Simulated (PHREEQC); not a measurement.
Predominance of Fe at 25 °C: total Fe 1e-05 mol/kgw, C(4) 0.012, in an inert sodium salt; pH is set by adding NaOH or an inert acid, and the ionic strength runs from 0.046 to 0.18 mol/kgw over the map. No CO2 enters from the air. The second axis is log10 of total F in mol/kgw; Fe is present as Fe(3), under 0.21 atm of O2. Solids allowed: Goethite. Others were left out.  Each point names the form that holds most of the Fe.

The numbers come from PHREEQC with the ion-association model, wateq4f.dat.

```
log total F | pH from 1 to 9 in steps of 0.67
  -2.6 | 3  4  4  5  1  1  1  1  1  1  1  1  1
 -3.02 | 3  3  4  1  1  1  1  1  1  1  1  1  1
 -3.43 | 3  3  1  1  1  1  1  1  1  1  1  1  1
 -3.85 | 2  3  1  1  1  1  1  1  1  1  1  1  1
 -4.27 | 2  3  1  1  1  1  1  1  1  1  1  1  1
 -4.68 | 2  2  1  1  1  1  1  1  1  1  1  1  1
  -5.1 | 2  2  1  1  1  1  1  1  1  1  1  1  1
 -5.52 | 2  2  1  1  1  1  1  1  1  1  1  1  1
 -5.93 | 2  2  1  1  1  1  1  1  1  1  1  1  1
 -6.35 | 2  2  1  1  1  1  1  1  1  1  1  1  1
 -6.77 | 2  2  1  1  1  1  1  1  1  1  1  1  1
 -7.18 | 2  2  1  1  1  1  1  1  1  1  1  1  1
  -7.6 | 2  2  1  1  1  1  1  1  1  1  1  1  1
```

Key: 1 = Goethite (solid), 2 = Fe+3, 3 = FeF+2, 4 = FeF2+, 5 = FeF3 (aq).

Phases and species missing from the database can't appear, and slow reactions may keep a real system off this map. Fluoro complexes past AlF4- and FeF3 are missing from the database.
